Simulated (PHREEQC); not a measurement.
Part of a PHREEQC output (ion-association model, phreeqc.dat) (species under 1e-09 mol/kgw left out):

```
Initial solution 1.

-----------------------------Solution composition------------------------------

	Elements           Molality       Moles

	F                 1.230e-02   1.230e-02
	K                 1.500e-04   1.500e-04
	P                 3.200e-04   3.200e-04
	Si                6.100e-04   6.100e-04

----------------------------Description of solution----------------------------

                                       pH  =   2.540      Charge balance
                                       pe  =   4.000
    Specific Conductance (µS/cm,  24°C)  = 1105
                        Density (g/cm³)  =   0.99747
                               Volume (L)  =   1.00284
                        Activity of water  =   1.000
                 Ionic strength (mol/kgw)  =   3.826e-03
                       Mass of water (kg)  =   1.000e+00
                 Total alkalinity (eq/kg)  =  -1.247e-02
                       Temperature (°C)  =  24.00
                  Electrical balance (eq)  =  -3.310e-13
 Percent error, 100*(Cat-|An|)/(Cat+|An|)  =  -0.00
                               Iterations  =  12
                                  Total H  = 1.110231e+02
                                  Total O  = 5.550750e+01

----------------------------Distribution of species----------------------------

                                               Log       Log       Log    mole V
   Species          Molality    Activity  Molality  Activity     Gamma  cm³/mol

   H+              3.066e-03   2.884e-03    -2.513    -2.540    -0.027      0.00
   H2O             5.551e+01   9.998e-01     1.744    -0.000     0.000     18.06
F             1.230e-02
   HF              6.830e-03   6.836e-03    -2.166    -2.165     0.000     12.45
   F-              1.722e-03   1.609e-03    -2.764    -2.793    -0.029     -1.30
   SiF6-2          6.098e-04   4.686e-04    -3.215    -3.329    -0.114     42.62
   HF2-            4.478e-05   4.188e-05    -4.349    -4.378    -0.029     22.04
K             1.500e-04
   K+              1.500e-04   1.402e-04    -3.824    -3.853    -0.029      9.00
P             3.200e-04
   H2PO4-          2.298e-04   2.152e-04    -3.639    -3.667    -0.028     33.26
   H3PO4           9.022e-05   9.030e-05    -4.045    -4.044     0.000     47.35
   HPO4-2          5.996e-09   4.608e-09    -8.222    -8.336    -0.114      6.85
Si            6.100e-04
   SiF6-2          6.098e-04   4.686e-04    -3.215    -3.329    -0.114     42.62
   H4SiO4          2.346e-07   2.348e-07    -6.630    -6.629     0.000     52.16

------------------------------Saturation indices-------------------------------

  Phase               SI** log IAP   log K(297 K,   1 atm)

  Chalcedony       -3.07     -6.63   -3.56  SiO2
  H2(g)           -13.13    -16.23   -3.10  H2
  H2O(g)           -1.53     -0.00    1.53  H2O
  O2(g)           -57.37    -60.25   -2.89  O2
  Quartz           -2.63     -6.63   -4.00  SiO2
  SiO2(a)          -3.91     -6.63   -2.72  SiO2

**For a gas, SI = log10(fugacity). Fugacity = pressure * phi / 1 atm.
  For ideal gases, phi = 1.
```

Task: What share of the P does its main species hold, and what mean charge does dissolved P carry?

Result: H2PO4- holds 72 % of the P; over all its species the charge per P is -0.72.

Precipitation was switched off in this run. Complexes and solids missing from the database can't appear. SiF6-2 is the database's only silicon fluoride. Rows of some solids may be left out of the saturation table. The pe isn't typed and stays at its default of 4, so the indices of metals, sulfur and redox gases mean little. The printed conductance leaves out ions that have no diffusion coefficient in the database.
